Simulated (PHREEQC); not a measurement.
Part of a PHREEQC output (ion-association model, wateq4f.dat) (species under 1e-09 mol/kgw left out):

```
Initial solution 1.

-----------------------------Solution composition------------------------------

	Elements           Molality       Moles

	Cl                1.132e-03   1.132e-03
	Cu(2)             6.600e-05   6.600e-05
	F                 5.000e-05   5.000e-05
	Na                1.050e-03   1.050e-03
	S(6)              5.200e-03   5.200e-03
	Zn                5.200e-03   5.200e-03

----------------------------Description of solution----------------------------

                                       pH  =   5.762      Charge balance
                                       pe  =   4.000
                        Activity of water  =   1.000
                 Ionic strength (mol/kgw)  =   1.665e-02
                       Mass of water (kg)  =   1.000e+00
                 Total alkalinity (eq/kg)  =   6.420e-18
                       Temperature (°C)  =  25.00
                  Electrical balance (eq)  =   1.830e-17
 Percent error, 100*(Cat-|An|)/(Cat+|An|)  =   0.00
                               Iterations  =   7
                                  Total H  = 1.110124e+02
                                  Total O  = 5.552702e+01

----------------------------Distribution of species----------------------------

                                               Log       Log       Log    mole V
   Species          Molality    Activity  Molality  Activity     Gamma  cm³/mol

   H+              1.930e-06   1.729e-06    -5.715    -5.762    -0.048      0.00
   OH-             6.605e-09   5.788e-09    -8.180    -8.237    -0.057     (0)
   H2O             5.551e+01   9.998e-01     1.744    -0.000     0.000     18.07
Cl            1.132e-03
   Cl-             1.125e-03   9.862e-04    -2.949    -3.006    -0.057     (0)
   ZnCl+           7.203e-06   6.328e-06    -5.142    -5.199    -0.056     (0)
   CuCl+           9.454e-08   8.306e-08    -7.024    -7.081    -0.056     (0)
   ZnOHCl          4.484e-08   4.501e-08    -7.348    -7.347     0.002     (0)
   ZnCl2           6.510e-09   6.535e-09    -8.186    -8.185     0.002     (0)
Cu(2)         6.600e-05
   Cu+2            5.073e-05   3.129e-05    -4.295    -4.505    -0.210     (0)
   CuSO4           1.468e-05   1.473e-05    -4.833    -4.832     0.002     (0)
   Cu(OH)2         2.177e-07   2.186e-07    -6.662    -6.660     0.002     (0)
   CuOH+           2.059e-07   1.809e-07    -6.686    -6.743    -0.056     (0)
   CuCl+           9.454e-08   8.306e-08    -7.024    -7.081    -0.056     (0)
   CuF+            2.736e-08   2.406e-08    -7.563    -7.619    -0.056     (0)
   Cu2(OH)2+2      2.393e-08   1.432e-08    -7.621    -7.844    -0.223     (0)
F             5.000e-05
   F-              4.822e-05   4.226e-05    -4.317    -4.374    -0.057     (0)
   ZnF+            1.618e-06   1.423e-06    -5.791    -5.847    -0.056     (0)
   HF              1.092e-07   1.096e-07    -6.962    -6.960     0.002     (0)
   CuF+            2.736e-08   2.406e-08    -7.563    -7.619    -0.056     (0)
   NaF             2.216e-08   2.224e-08    -7.655    -7.653     0.002     (0)
Na            1.050e-03
   Na+             1.038e-03   9.145e-04    -2.984    -3.039    -0.055     (0)
   NaSO4-          1.196e-05   1.057e-05    -4.922    -4.976    -0.054     (0)
   NaF             2.216e-08   2.224e-08    -7.655    -7.653     0.002     (0)
S(6)          5.200e-03
   SO4-2           3.808e-03   2.306e-03    -2.419    -2.637    -0.218     (0)
   ZnSO4           1.284e-03   1.289e-03    -2.891    -2.890     0.002     (0)
   Zn(SO4)2-2      4.037e-05   2.416e-05    -4.394    -4.617    -0.223     (0)
   CuSO4           1.468e-05   1.473e-05    -4.833    -4.832     0.002     (0)
   NaSO4-          1.196e-05   1.057e-05    -4.922    -4.976    -0.054     (0)
   HSO4-           4.403e-07   3.877e-07    -6.356    -6.412    -0.055     (0)
Zn            5.200e-03
   Zn+2            3.865e-03   2.384e-03    -2.413    -2.623    -0.210     (0)
   ZnSO4           1.284e-03   1.289e-03    -2.891    -2.890     0.002     (0)
   Zn(SO4)2-2      4.037e-05   2.416e-05    -4.394    -4.617    -0.223     (0)
   ZnCl+           7.203e-06   6.328e-06    -5.142    -5.199    -0.056     (0)
   ZnOH+           1.718e-06   1.511e-06    -5.765    -5.821    -0.056     (0)
   ZnF+            1.618e-06   1.423e-06    -5.791    -5.847    -0.056     (0)
   ZnOHCl          4.484e-08   4.501e-08    -7.348    -7.347     0.002     (0)
   Zn(OH)2         9.996e-09   1.003e-08    -8.000    -7.999     0.002     (0)
   ZnCl2           6.510e-09   6.535e-09    -8.186    -8.185     0.002     (0)

------------------------------Saturation indices-------------------------------

  Phase               SI** log IAP   log K(298 K,   1 atm)

  Antlerite        -1.39      6.90    8.29  Cu3(OH)4SO4
  Atacamite        -2.07      5.27    7.34  Cu2(OH)3Cl
  Bianchite        -3.50     -5.26   -1.76  ZnSO4:6H2O
  Brochantite      -1.42     13.92   15.34  Cu4(OH)6SO4
  Chalcanthite     -4.50     -7.14   -2.64  CuSO4:5H2O
  Cu(OH)2          -1.62      7.02    8.64  Cu(OH)2
  CuF2            -12.63    -13.25   -0.62  CuF2
  CuF2:2H2O        -8.70    -13.25   -4.55  CuF2:2H2O
  CuOCuSO4        -11.65     -0.12   11.53  CuO:CuSO4
  CuSO4           -10.15     -7.14    3.01  CuSO4
  Goslarite        -3.30     -5.26   -1.96  ZnSO4:7H2O
  H2(g)           -19.52    -22.67   -3.15  H2
  H2O(g)           -1.51     -0.00    1.51  H2O
  Halite           -7.63     -6.04    1.58  NaCl
  Langite          -2.87     13.92   16.79  Cu4(OH)6SO4:H2O
  Melanothallite  -14.25    -10.52    3.73  CuCl2
  Mirabilite       -7.60     -8.72   -1.11  Na2SO4:10H2O
  O2(g)           -44.14    -47.03   -2.89  O2
  Tenorite         -0.60      7.02    7.62  CuO
  Thenardite       -8.54     -8.71   -0.18  Na2SO4
  Zincite(c)       -2.24      8.90   11.14  ZnO
  Zincosite        -8.27     -5.26    3.01  ZnSO4
  Zn(OH)2-a        -3.55      8.90   12.45  Zn(OH)2
  Zn(OH)2-b        -2.85      8.90   11.75  Zn(OH)2
  Zn(OH)2-c        -3.30      8.90   12.20  Zn(OH)2
  Zn(OH)2-e        -2.60      8.90   11.50  Zn(OH)2
  Zn(OH)2-g        -2.81      8.90   11.71  Zn(OH)2
  Zn2(OH)2SO4      -3.86      3.64    7.50  Zn2(OH)2SO4
  Zn2(OH)3Cl       -6.17      9.03   15.20  Zn2(OH)3Cl
  Zn3O(SO4)2      -20.64     -1.62   19.02  ZnO:2ZnSO4
  Zn4(OH)6SO4      -6.96     21.44   28.40  Zn4(OH)6SO4
  Zn5(OH)8Cl2     -11.53     26.97   38.50  Zn5(OH)8Cl2
  ZnCl2           -15.66     -8.63    7.03  ZnCl2
  ZnF2             -9.85    -11.37   -1.52  ZnF2
  ZnMetal         -36.38    -10.62   25.76  Zn
  ZnO(a)           -2.41      8.90   11.31  ZnO
  ZnSO4:H2O        -4.69     -5.26   -0.57  ZnSO4:H2O

**For a gas, SI = log10(fugacity). Fugacity = pressure * phi / 1 atm.
  For ideal gases, phi = 1.
```

### Question
What share of the Na does its main species hold, and what mean charge does dissolved Na carry?

### Answer
Na+ holds 99 % of the Na; over all its species the charge per Na is 0.98.

This is a speciation only: nothing precipitates in the calculation. Rows of some solids may be left out of the saturation table. The pe isn't typed and stays at its default of 4, so the indices of metals, sulfur and redox gases mean little.
